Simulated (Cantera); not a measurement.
Standard-state values (1 bar) from the NASA 1993 polynomials, evaluated with Cantera. Values are per mole of reaction as written; species without (g) are pure solids or liquids, kept so even where they would boil at 1 bar.

Task: Between 300 and 2900 K, where is each reaction favourable under standard conditions?
- B2O3(g) + 3 NO(g) = 3 NO2(g) + 2 B

Result: 
- B2O3(g) + 3 NO(g) = 3 NO2(g) + 2 B: ΔG° is 720 kJ at 300 K and 1166 kJ at 2900 K; it stays positive (K < 1). ΔH° is 802 kJ and ΔS° -125 J/K at 2900 K.
